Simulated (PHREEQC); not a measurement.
PHREEQC input (ion-association model, phreeqc.dat):

```
SOLUTION 1
  temp 25
  units mol/kgw
  pH 7 charge
  S(6) 0.188
  Fe(2) 0.018
  Cl 0.23
  K 0.23
  C(4) 1 CO2(g) -2
END
```

Output:

```
Initial solution 1.

-----------------------------Solution composition------------------------------

	Elements           Molality       Moles

	C(4)              3.042e-04   3.042e-04  Equilibrium with CO2(g)
	Cl                2.300e-01   2.300e-01
	Fe(2)             1.800e-02   1.800e-02
	K                 2.300e-01   2.300e-01
	S(6)              1.880e-01   1.880e-01

----------------------------Description of solution----------------------------

                                       pH  =   0.820      Charge balance
                                       pe  =   4.000
    Specific Conductance (µS/cm,  25°C)  = 81737
                        Density (g/cm³)  =   1.02050
                               Volume (L)  =   1.01575
                        Activity of water  =   0.986
                 Ionic strength (mol/kgw)  =   4.866e-01
                       Mass of water (kg)  =   1.000e+00
                 Total alkalinity (eq/kg)  =  -3.400e-01
                       Total CO2 (mol/kg)  =   3.042e-04
                       Temperature (°C)  =  25.00
                  Electrical balance (eq)  =   6.224e-11
 Percent error, 100*(Cat-|An|)/(Cat+|An|)  =   0.00
                               Iterations  =  13
                                  Total H  = 1.113524e+02
                                  Total O  = 5.625883e+01

----------------------------Distribution of species----------------------------

                                               Log       Log       Log    mole V
   Species          Molality    Activity  Molality  Activity     Gamma  cm³/mol

   H+              1.978e-01   1.514e-01    -0.704    -0.820    -0.116      0.00
   OH-             1.038e-13   6.591e-14   -12.984   -13.181    -0.197     -2.95
   H2O             5.551e+01   9.856e-01     1.744    -0.006     0.000     18.07
C(4)          3.042e-04
   CO2             3.042e-04   3.403e-04    -3.517    -3.468     0.049     34.43
   (CO2)2          1.900e-09   2.125e-09    -8.721    -8.673     0.049     68.87
   HCO3-           1.421e-09   9.855e-10    -8.847    -9.006    -0.159     26.43
   FeHCO3+         3.456e-10   2.532e-10    -9.461    -9.597    -0.135     (0)
   FeCO3           1.682e-17   1.882e-17   -16.774   -16.725     0.049     (0)
   CO3-2           1.321e-18   3.054e-19   -17.879   -18.515    -0.636     -2.53
Cl            2.300e-01
   Cl-             2.293e-01   1.494e-01    -0.640    -0.826    -0.186     18.68
   FeCl+           7.233e-04   5.299e-04    -3.141    -3.276    -0.135     (0)
Fe(2)         1.800e-02
   Fe+2            1.021e-02   2.569e-03    -1.991    -2.590    -0.599    -20.88
   FeHSO4+         4.261e-03   3.122e-03    -2.370    -2.506    -0.135     (0)
   FeSO4           2.805e-03   3.138e-03    -2.552    -2.503     0.049     18.97
   FeCl+           7.233e-04   5.299e-04    -3.141    -3.276    -0.135     (0)
   FeHCO3+         3.456e-10   2.532e-10    -9.461    -9.597    -0.135     (0)
   FeOH+           7.750e-12   5.291e-12   -11.111   -11.276    -0.166     (0)
   FeCO3           1.682e-17   1.882e-17   -16.774   -16.725     0.049     (0)
   Fe(OH)2         2.622e-22   2.932e-22   -21.581   -21.533     0.049     (0)
   Fe(OH)3-        1.039e-31   7.095e-32   -30.983   -31.149    -0.166     (0)
H(0)          2.900e-13
   H2              1.450e-13   1.622e-13   -12.839   -12.790     0.049     28.61
K             2.300e-01
   K+              2.201e-01   1.421e-01    -0.657    -0.847    -0.190      9.55
   KSO4-           9.889e-03   6.857e-03    -2.005    -2.164    -0.159     34.73
O(0)          0.000e+00
   O2              0.000e+00   0.000e+00   -66.861   -66.813     0.049     30.40
S(6)          1.880e-01
   HSO4-           1.380e-01   1.011e-01    -0.860    -0.995    -0.135     40.86
   SO4-2           3.308e-02   6.869e-03    -1.480    -2.163    -0.683     17.03
   KSO4-           9.889e-03   6.857e-03    -2.005    -2.164    -0.159     34.73
   FeHSO4+         4.261e-03   3.122e-03    -2.370    -2.506    -0.135     (0)
   FeSO4           2.805e-03   3.138e-03    -2.552    -2.503     0.049     18.97

------------------------------Saturation indices-------------------------------

  Phase               SI** log IAP   log K(298 K,   1 atm)

  CO2(g)           -2.00     -3.47   -1.47  CO2	 Pressure   0.0 atm, phi 1.000
  H2(g)            -9.69    -12.79   -3.10  H2
  H2O(g)           -1.51     -0.01    1.50  H2O
  Melanterite      -2.59     -4.80   -2.21  FeSO4:7H2O
  O2(g)           -63.92    -66.81   -2.89  O2
  Siderite        -10.22    -21.11  -10.89  FeCO3
  Sylvite          -2.57     -1.67    0.90  KCl

**For a gas, SI = log10(fugacity). Fugacity = pressure * phi / 1 atm.
  For ideal gases, phi = 1.
```

This is a speciation only: nothing precipitates in the calculation. Complexes and solids missing from the database can't appear. Rows of some solids may be left out of the saturation table. The pe isn't typed and stays at its default of 4, so the indices of metals, sulfur and redox gases mean little.
